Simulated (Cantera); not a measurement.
Charge: 1 mol Ti(NMe₂)₄, 7.3 mol H₂O, 12 mol N₂, held at 1025 °C and 0.470 bar.

These are equilibrium values from Cantera (NASA tables, ideal gas, pure condensed phases), not measurements of a reactor. Candidate condensed phases: C, C₆H₆, C₇H₈, C₈H₁₈, H₂O, Ti, TiC, TiN, TiO, TiO₂, Ti₂O₃, Ti₃O₅, Ti₄O₇; 139 gas species. The feed counts by its element totals alone. Mutual solubility and eutectic melting of coexisting phases are not modelled. TiN: taken at fixed stoichiometry. Condensed phases not in the tables: Magnéli phases beyond Ti₄O₇. Rates play no part.

Base state: H₂ 0.488, N₂ 0.349, CO 0.162, CH₄ 0.000890, H₂O 0.000345, HCN 8.38e-5, CO₂ 6.51e-5, NH₃ 1.18e-5 (mole fractions); condensed: C(graphite) + TiN(s) + Ti₄O₇(s).

Task: What changes in the equilibrium state with this change: temperature from 1025 °C to 1100 °C?

Result: 
```
species             before     after
----------------  --------  --------
H₂                   0.488     0.480
N₂                   0.349     0.337
CO                   0.162     0.182
HCN                8.38e-5  0.000160
CO₂                6.51e-5   3.53e-5
H₂O               0.000345  0.000192
C(graphite), mol      1.59     0.681
TiN(s), mol          0.480      1.00
Ti₄O₇(s), mol        0.130         0
```
